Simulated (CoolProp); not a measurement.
A single-stage vapour-compression cycle with the fluid: evaporating at 220.15 K (dew point), condensing at 282.15 K (bubble point), superheat 2 K, subcooling 8 K, compressor efficiency 0.85, no pressure losses. The same conditions are run with several fluids, on thermodynamics alone (safety and materials aside).

Model: reference Helmholtz-energy equation of state of each fluid (ethane: Bücker 2006; propane: Lemmon 2009; 1-butene: Lemmon 2005; R13: Platzer 1990; hydrogen chloride: Thol 2018; CH3F (R41): Lemmon 2006), in CoolProp. The equations of Platzer and Polt are older, rougher fits.

| fluid | cooling COP | pressure ratio | discharge temperature (K) | refrigerating effect (kJ/kg) | volumetric capacity (kJ/m³) |
|---|---|---|---|---|---|
| ethane | 2.12 | 5.96 | 324.3 | ___ | ___ |
| propane | 2.47 | 10.1 | ___ | 313 | 468 |
| 1-butene | ___ | 17.0 | 316.1 | 323 | 103 |
| R13 | 2.04 | ___ | 309.9 | 78.1 | 1820 |
| hydrogen chloride | 2.19 | 6.96 | 408.2 | 309 | 3090 |
| CH3F (R41) | 2.22 | 7.53 | 368.9 | 327 | 2270 |

Complete the blanks.


- ethane, refrigerating effect (kJ/kg): 278
- ethane, volumetric capacity (kJ/m³): 2490
- propane, discharge temperature (K): 313.6
- 1-butene, cooling COP: 2.54
- R13, pressure ratio: 6.61
